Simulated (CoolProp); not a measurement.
A single-stage vapour-compression cycle with the fluid: evaporating at 296.15 K (dew point), condensing at 345.15 K (bubble point), superheat 10 K, subcooling 8 K, compressor efficiency 0.85, no pressure losses. The same conditions are run with several fluids, on thermodynamics alone (safety and materials aside).

Computed with CoolProp (reference Helmholtz-energy equation of state of each fluid (propyne: Polt 1992; 1-butene: Lemmon 2005; R142b: Lemmon 2006; tetrahydrofuran: Fiedler 2023; cyclopentane: Gedanitz 2015; R1224YDZ: Akasaka 2023)). The equations of Platzer and Polt are older, rougher fits.

```csv
fluid,cooling COP,pressure ratio,discharge temperature (K),refrigerating effect (kJ/kg),volumetric capacity (kJ/m³)
propyne,4.34,3.44,374.4,382,3640
1-butene,4.34,3.59,356.7,280,1860
R142b,4.31,3.65,359.7,156,2130
tetrahydrofuran,4.69,6.21,374.4,384,217
cyclopentane,4.65,5.17,363.4,342,374
R1224YDZ,4.34,4.39,350.5,125,1050
```
